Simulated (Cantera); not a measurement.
Charge: 1 mol C₂H₅OH, 0.025 mol H₂O, 3.2 mol N₂, 0.13 mol O₂, held at 1148 K and 750 Torr.

Method: chemical equilibrium by Gibbs-energy minimisation in Cantera with the NASA 1993 tables (ideal gas, pure condensed phases). Candidate condensed phases: C, C₆H₆, C₇H₈, C₈H₁₈, H₂O; 136 gas species. Equilibrium is a limit: real reactors are often held back by kinetics, nucleation or transport.

Base state: N₂ 0.430, H₂ 0.395, CO 0.167, CH₄ 0.00372, H₂O 0.00317, CO₂ 0.00114, NH₃ 4.01e-5, HCN 1.68e-5 (mole fractions); condensed: C(graphite).

Q: What changes in the equilibrium state with this change: C₂H₅OH replaced by C₃H₈?

A: 
```
species            before     after
----------------  -------  --------
H₂                  0.395     0.526
N₂                  0.430     0.429
CO                  0.167    0.0372
CH₄               0.00372   0.00658
CO₂               0.00114   5.63e-5
H₂O               0.00317  0.000940
NH₃               4.01e-5   6.15e-5
HCN               1.68e-5   1.94e-5
C(graphite), mol    0.719      2.67
```

Q: What changes in the equilibrium state with this change: C₂H₅OH replaced by acetone?

A: 
| species | before | after |
|---|---|---|
| N₂ | 0.430 | 0.430 |
| H₂ | 0.395 | 0.395 |
| CO | 0.167 | 0.167 |
| HCN | 1.68e-5 | 1.68e-5 |
| CH₄ | 0.00372 | 0.00372 |
| NH₃ | 4.01e-5 | 4.01e-5 |
| H₂O | 0.00317 | 0.00317 |
| CO₂ | 0.00114 | 0.00114 |
| C(graphite), mol | 0.719 | 1.72 |
The feed counts by its element totals alone.

Q: What changes in the equilibrium state with this change: pressure from 750 Torr to 120 Torr?

A: 
```
species            before     after
----------------  -------  --------
N₂                  0.430     0.427
H₂                  0.395     0.402
CO                  0.167     0.170
CH₄               0.00372  0.000614
NH₃               4.01e-5   6.55e-6
H₂O               0.00317  0.000526
CO₂               0.00114  0.000189
HCN               1.68e-5   1.69e-5
C(graphite), mol    0.719     0.716
```
